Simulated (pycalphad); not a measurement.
**Freezing of Si-Al alloys with rising Al**

CALPHAD calculation (pycalphad, COST 507 light-alloy database (1999)), 1 atm. These are 1990s assessments: newer ones move some temperatures and phases. Amounts are mole fractions of atoms.

Scheil-Gulliver runs (no diffusion in the solid, steps of 4 K) beside full equilibrium.

```
alloy              liquidus (°C)  Scheil, half solid (°C)  Scheil, 80 % solid (°C)  Scheil, invariant end (°C)  liquid left at that end  equilibrium solidus (°C)
-----------------  -------------  -----------------------  -----------------------  --------------------------  -----------------------  ------------------------
Si-18.15Al (wt.%)           1316                     1180     at the invariant end                         577                     0.21                       577
Si-36.57Al (wt.%)           1180                      767     at the invariant end                         577                     0.43                       577
Si-74.24Al (wt.%)            767     at the invariant end     at the invariant end                         577                     0.85                       577
```
